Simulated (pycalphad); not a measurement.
CALPHAD calculation (pycalphad, COST 507 light-alloy database (1999)), 1 atm. No gas phase is included, though pure Mg would boil below 1650 K. These are 1990s assessments: newer ones move some temperatures and phases. Not assessed as a whole: an extrapolation from subsystems, which can miss ternary compounds. Kinetics are ignored, which matters at the lower temperatures.

Molar enthalpy of Mg-1.54Cu-0.39Al-0.44Si (at.%) in equilibrium (SER reference):

```json
[
 {"T (K)": "1650", "H (kJ/mol)": "50.58", "phases": "LIQUID"},
 {"T (K)": "1550", "H (kJ/mol)": "47.16", "phases": "LIQUID"},
 {"T (K)": "1450", "H (kJ/mol)": "43.74", "phases": "LIQUID"},
 {"T (K)": "1350", "H (kJ/mol)": "40.31", "phases": "LIQUID"},
 {"T (K)": "1250", "H (kJ/mol)": "36.89", "phases": "LIQUID"},
 {"T (K)": "1150", "H (kJ/mol)": "33.47", "phases": "LIQUID"},
 {"T (K)": "1050", "H (kJ/mol)": "30.05", "phases": "LIQUID"},
 {"T (K)": "1000", "H (kJ/mol)": "28.34", "phases": "LIQUID"},
 {"T (K)": "950", "H (kJ/mol)": "26.64", "phases": "LIQUID"},
 {"T (K)": "850", "H (kJ/mol)": "16.71", "phases": "HCP_A3 + LIQUID + MG2SI"},
 {"T (K)": "750", "H (kJ/mol)": "12.13", "phases": "HCP_A3 + LIQUID + LAVES_C15 + MG2SI"},
 {"T (K)": "700", "H (kJ/mol)": "10.10", "phases": "HCP_A3 + CUMG2 + LAVES_C15 + MG2SI"},
 {"T (K)": "650", "H (kJ/mol)": "8.65", "phases": "HCP_A3 + CUMG2 + LAVES_C15 + MG2SI"},
 {"T (K)": "550", "H (kJ/mol)": "5.82", "phases": "HCP_A3 + CUMG2 + LAVES_C15 + MG2SI"},
 {"T (K)": "450", "H (kJ/mol)": "3.11", "phases": "HCP_A3 + CUMG2 + LAVES_C15 + MG2SI"},
 {"T (K)": "350", "H (kJ/mol)": "0.50", "phases": "HCP_A3 + CUMG2 + LAVES_C15 + MG2SI"}
]
```

Cooling from 950 K to 700 K, across the freezing range, releases 16.5 kJ/mol, or 663 J/g. The slope is 34 J/(mol K) in the liquid and 29 J/(mol K) just below the solidus, where it includes any heat of precipitation. Liquidus 905 K, solidus 747 K. Changes were sought between steps of 50 K, so a narrower field can be missed.

Database names, with the compositions (at.%) that they take in these runs: MG2SI: Mg 67 Si 33; LAVES_C15: Cu 45-47 Mg 33 Al 19-22; CUMG2: Mg 67 Cu 33. HCP_A3 is hcp.
